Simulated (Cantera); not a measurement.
Input: 1 mol toluene, 0.58 mol H2, held at 1525 °C and 19.0 bar.

Cantera equilibrium calculation (NASA polynomials, part measured and part estimated; ideal gas, pure solids and liquids). Candidate condensed phases: C, C6H6, C7H8, C8H18; 76 gas species. Rates play no part.

Base state: H2 0.985, CH4 0.0143, C2H2 (acetylene) 0.000170, H 8.03e-5, C2H4 7.55e-5, CH3 2.35e-5 (mole fractions); condensed: C(graphite).

### Question
What changes in the equilibrium state with this change: pressure from 19.0 bar to 0.00133 bar?

### Answer
| species | before | after |
|---|---|---|
| H2 | 0.985 | 0.990 |
| H | 8.03e-5 | 0.00961 |
| C2H2 (acetylene) | 0.000170 | 0.000171 |
| CH4 | 0.0143 | 1.01e-6 |
| C2H4 | 7.55e-5 | 5.35e-9 |
| CH3 | 2.35e-5 | 1.99e-7 |
| C(graphite), mol | 6.93 | 7.00 |

### Question
What changes in the equilibrium state with this change: toluene replaced by acetone?

### Answer
| species | before | after |
|---|---|---|
| H2 | 0.985 | 0.771 |
| CO | 0 | 0.219 |
| CH4 | 0.0143 | 0.00873 |
| H2O | 0 | 0.000924 |
| CO2 | 0 | 6.90e-5 |
| C2H4 | 7.55e-5 | 4.62e-5 |
| CH3 | 2.35e-5 | 1.63e-5 |
| C2H2 (acetylene) | 0.000170 | 0.000133 |
| C(graphite), mol | 6.93 | 1.96 |
The feed counts by its element totals alone. Further candidate phases: H2O.

### Question
What changes in the equilibrium state with this change: toluene replaced by C2H5OH?

### Answer
```
species             before     after
----------------  --------  --------
H2                   0.985     0.771
CO                       0     0.219
CH4                 0.0143   0.00873
H2O                      0  0.000924
CO2                      0   6.90e-5
C2H4               7.55e-5   4.62e-5
CH3                2.35e-5   1.63e-5
C2H2 (acetylene)  0.000170  0.000133
C(graphite), mol      6.93     0.963
```
Further candidate phases: H2O.
